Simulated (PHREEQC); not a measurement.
Solution (25 °C): 1.9 mol K2CO3 and 0.025 mol H3BO3 per kg of water. Closed to the air; pH follows from the charge balance.

The numbers come from PHREEQC with the Pitzer model, pitzer.dat.

Each row changes one thing in this solution. No solid was allowed to form.

```
case                                  pH  ionic strength (mol/kgw)  B(OH)3 (mol/kgw)  B3O3(OH)4- (mol/kgw)  SI of Boric_acid,s (B(OH)3)
---------------------------------  -----  ------------------------  ----------------  --------------------  ---------------------------
as made                            11.66                      5.67          0.000165               2.11e-8                        -4.22
0.28 mol/kgw NaHCO3 added          10.59                      5.96           0.00182               2.47e-6                          [?]
0.099 mol/kgw KBr added            11.66                      5.77          0.000170               2.21e-8                        -4.21
K2CO3 from 1.9 to 3.8 mol/kgw      12.31                       [?]          0.000148               1.12e-8                          [?]
H3BO3 from 0.025 to 0.125 mol/kgw  10.98                      5.58           0.00385               5.70e-5                        -2.85
H3BO3 from 0.025 to 0.05 mol/kgw   11.38                      5.65          0.000622               6.01e-7                        -3.64
K2CO3 left out                       [?]                   3.87e-6            0.0250               1.22e-7                        -1.57
```

Problem. Fill in the missing entries.

Solution. 
- 0.28 mol/kgw NaHCO3 added, SI of Boric_acid,s (B(OH)3): -3.20
- K2CO3 from 1.9 to 3.8 mol/kgw, ionic strength (mol/kgw): 11.4
- K2CO3 from 1.9 to 3.8 mol/kgw, SI of Boric_acid,s (B(OH)3): -4.72
- K2CO3 left out, pH: 5.41

Species that the database lacks are ignored. In brines, pH and single-ion activities rest on the MacInnes convention.
